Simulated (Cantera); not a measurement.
A perfectly stirred reactor is fed with C2H6 : O2 : N2 = 1 : 5.15 : 56.6 (molar parts), equivalence ratio 0.68, at 0.326 atm; it is adiabatic with a 500 K inlet, and is followed from long to short residence time, starting on the burning branch (τ in s: 0.28, 0.12, 0.048, 0.02, 0.0082, 0.0034, 0.0014, 0.00058, 0.00024, 9.9e-05, 4.1e-05, 1.7e-05, 6.9e-06).

Detailed kinetics in Cantera: GRI-Mech 3.0 (53 species, 325 reactions).

Question: Predict: blow-out, bracketed by the residence times tried; x(C2H6) at τ = 0.280 s; x(O2) at τ = 0.280 s; x(CO) at τ = 0.280 s; x(OH) at τ = 0.280 s; x(CH2) at τ = 0.280 s; x(C2H6) at τ = 1.40 ms; x(O2) at τ = 1.40 ms.

Answer: 
```
Item                                                                           Value
------------------------------------------------  ----------------------------------
blow-out, bracketed by the residence times tried  burning at 48.0 ms, out at 20.0 ms
x(C2H6) at τ = 0.280 s                                                       1.09e-5
x(O2) at τ = 0.280 s                                                          0.0266
x(CO) at τ = 0.280 s                                                        0.000892
x(OH) at τ = 0.280 s                                                        0.000133
x(CH2) at τ = 0.280 s                                                        2.64e-8
x(C2H6) at τ = 1.40 ms                                                        0.0159
x(O2) at τ = 1.40 ms                                                          0.0821
```
